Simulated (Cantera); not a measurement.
A perfectly stirred reactor is fed with C2H4 : O2 : N2 = 1 : 1.5 : 7.52 (molar parts), at 1.01 bar; it is adiabatic with a 673 K inlet, and is followed from long to short residence time, starting on the burning branch (τ in s: 0.1, 0.049, 0.024, 0.011, 0.0055, 0.0027, 0.0013, 0.00062, 0.0003, 0.00014, 6.9e-05).

Computed with Cantera and GRI-Mech 3.0 (53 species, 325 reactions). GRI-Mech 3.0 was tuned for natural gas; its chemistry of ethylene as a main component is partial and can be far from experiment.

x: mole fraction; the columns are a selection and need not sum to one.

| τ (s) | T (K) | x C2H4 | x O2 | x NO | x HCN | x H2O2 |
|---|---|---|---|---|---|---|
| 0.10 | 1970 | 2.61e-5 | 0.000141 | 5.11e-5 | ? | 1.03e-9 |
| 0.049 | 1972 | 4.39e-5 | 0.000243 | 5.28e-5 | ? | 1.89e-9 |
| 0.024 | 1971 | 7.14e-5 | 0.000405 | 5.32e-5 | ? | 3.41e-9 |
| 0.011 | 1968 | 0.000118 | 0.000682 | 5.19e-5 | ? | 6.36e-9 |
| 0.0055 | 1963 | 0.000182 | 0.00106 | 4.91e-5 | 0.000369 | 1.09e-8 |
| 0.0027 | 1954 | 0.000284 | 0.00164 | 4.47e-5 | 0.000386 | 1.86e-8 |
| 0.0013 | 1939 | 0.000462 | 0.00261 | 3.90e-5 | 0.000362 | 3.26e-8 |
| 0.00062 | 1915 | 0.000807 | 0.00433 | 3.23e-5 | ? | 5.98e-8 |
| 0.00030 | 1874 | 0.00155 | 0.00758 | 2.40e-5 | ? | 1.19e-7 |
| 0.00014 | 1783 | 0.00406 | 0.0160 | 1.11e-5 | ? | 3.20e-7 |
| 6.9e-5 | 1432 | 0.0343 | 0.0594 | 1.01e-7 | ? | 2.89e-5 |

Task: Fill in the missing entries.

Result: 
- 0.10, x HCN: 0.000170
- 0.049, x HCN: 0.000220
- 0.024, x HCN: 0.000273
- 0.011, x HCN: 0.000329
- 0.00062, x HCN: 0.000293
- 0.00030, x HCN: 0.000194
- 0.00014, x HCN: 7.40e-5
- 6.9e-5, x HCN: 4.12e-7
